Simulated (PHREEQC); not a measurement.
## Brine: an equilibrium model

Solution (25 °C): 1.3 mol H2SO4 and 0.09 mol SrCl2 per kg of water. Closed to the air; pH follows from the charge balance.

Model: Pitzer model, pitzer.dat, run in PHREEQC.

No solid was allowed to form.

**Question.** What pH, osmotic coefficient does the model give?

**Answer.** pH -0.32; osmotic coefficient 1.017.

**Question.** In which forms is S present?

**Answer.** HSO4- 78 %, SO4-2 22 % of the S.

Examples of supersaturated solids here: Celestite. Others may be too. In brines, pH and single-ion activities rest on the MacInnes convention.
